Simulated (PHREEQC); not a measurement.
Make-up at 25 °C: 0.0058 mol Cu(NO3)2, 0.013 mol HCl and 0.35 mol FeCl3 per kg of water. Closed to the air; pH follows from the charge balance.

Equilibrium calculation in PHREEQC: ion-association model, wateq4f.dat.

Q: Give the saturation index SI = log(IAP/K) of Goethite (FeOOH), Hematite (Fe2O3), Fe(OH)3(a) (Fe(OH)3), before anything precipitates. Which could form?

A: Goethite +3.79; Hematite +9.60; Fe(OH)3(a) -2.11. Supersaturated: Goethite, Hematite. (pH 1.78.)

Caution: at this ionic strength the ion-association model is outside its range; a Pitzer model would be the better tool where its parameters exist.
